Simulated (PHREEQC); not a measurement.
Dissolve 18 mmol/kgw CsOH, 0.044 mmol/kgw H4SiO4 and 0.032 mmol/kgw K2CO3 at 25 °C. Closed to the air; pH follows from the charge balance.

Computed with PHREEQC (ion-association model, wateq4f.dat).

Task: Give the saturation index SI = log(IAP/K) of Chalcedony (SiO2), Quartz (SiO2), SiO2(a) (SiO2), before anything precipitates. Which could form?

Result: Chalcedony -3.29; Quartz -2.86; SiO2(a) -4.13. All of them are undersaturated. (pH 12.19.)
